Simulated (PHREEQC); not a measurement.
PHREEQC input (ion-association model, wateq4f.dat):

```
SOLUTION 1
  temp 20
  units mol/kgw
  pH 7 charge
  S(-2) 0.057
  N(-3) 0.057
  As(3) 0.022
  Na 0.022
END
```

Output (species under 1e-12 mol/kgw left out):

```
Initial solution 1.

-----------------------------Solution composition------------------------------

	Elements           Molality       Moles

	As(3)             2.200e-02   2.200e-02
	N(-3)             5.700e-02   5.700e-02
	Na                2.200e-02   2.200e-02
	S(-2)             5.700e-02   5.700e-02

----------------------------Description of solution----------------------------

                                       pH  =  10.000      Charge balance
                                       pe  =   4.000
                        Activity of water  =   0.998
                 Ionic strength (mol/kgw)  =   3.513e-02
                       Mass of water (kg)  =   1.000e+00
                 Total alkalinity (eq/kg)  =   7.900e-02
                       Temperature (°C)  =  20.00
                  Electrical balance (eq)  =   1.947e-16
 Percent error, 100*(Cat-|An|)/(Cat+|An|)  =   0.00
                               Iterations  =   9
                                  Total H  = 1.112536e+02
                                  Total O  = 5.552832e+01

----------------------------Distribution of species----------------------------

                                               Log       Log       Log    mole V
   Species          Molality    Activity  Molality  Activity     Gamma  cm³/mol

   OH-             8.102e-05   6.770e-05    -4.091    -4.169    -0.078     (0)
   H+              1.152e-10   1.001e-10    -9.939   -10.000    -0.061      0.00
   H2O             5.551e+01   9.981e-01     1.744    -0.001     0.000     18.05
As(3)         2.200e-02
   AsS(OH)(HS)-    2.199e-02   1.861e-02    -1.658    -1.730    -0.073     (0)
   H2AsO3-         1.000e-05   8.423e-06    -5.000    -5.075    -0.074     (0)
   H3AsO3          1.428e-06   1.439e-06    -5.845    -5.842     0.004     (0)
   As3S4(HS)2-     1.216e-07   1.029e-07    -6.915    -6.988    -0.073     (0)
   HAsO3-2         2.678e-10   1.349e-10    -9.572    -9.870    -0.298     (0)
N(-3)         5.700e-02
   NH3             4.389e-02   4.389e-02    -1.358    -1.358     0.000     (0)
   NH4+            1.311e-02   1.104e-02    -1.882    -1.957    -0.074     (0)
Na            2.200e-02
   Na+             2.200e-02   1.858e-02    -1.658    -1.731    -0.073     (0)
S(-2)         5.700e-02
   AsS(OH)(HS)-    2.199e-02   1.861e-02    -1.658    -1.730    -0.073     (0)
   HS-             1.299e-02   1.086e-02    -1.886    -1.964    -0.078     (0)
   S-2             1.804e-05   9.248e-06    -4.744    -5.034    -0.290     (0)
   H2S             1.103e-05   1.112e-05    -4.957    -4.954     0.004     (0)
   As3S4(HS)2-     1.216e-07   1.029e-07    -6.915    -6.988    -0.073     (0)

------------------------------Saturation indices-------------------------------

  Phase               SI** log IAP   log K(293 K,   1 atm)

  Arsenolite      -10.21    -11.68   -1.47  As2O3
  As2S3(am)        -1.94    -47.57  -45.63  As2S3
  As_native       -34.96    -47.84  -12.88  As
  Claudetite      -10.26    -11.68   -1.42  As2O3
  H2(g)           -28.00    -31.13   -3.13  H2
  H2O(g)           -1.64     -0.00    1.64  H2O
  H2S(g)           -4.01     -4.95   -0.94  H2S
  NH3(g)           -3.23     -1.36    1.87  NH3
  O2(g)           -28.91    -31.77   -2.85  O2
  Orpiment         -0.48    -47.57  -47.09  As2S3
  Realgar         -11.47    -31.80  -20.33  AsS
  Sulfur           18.09      2.97  -15.12  S

**For a gas, SI = log10(fugacity). Fugacity = pressure * phi / 1 atm.
  For ideal gases, phi = 1.
```

This is a speciation only: nothing precipitates in the calculation. The polysulfide entries of wateq4f.dat were taken out for this run. Rows of some solids may be left out of the saturation table. The pe isn't typed and stays at its default of 4, so the indices of metals, sulfur and redox gases mean little.
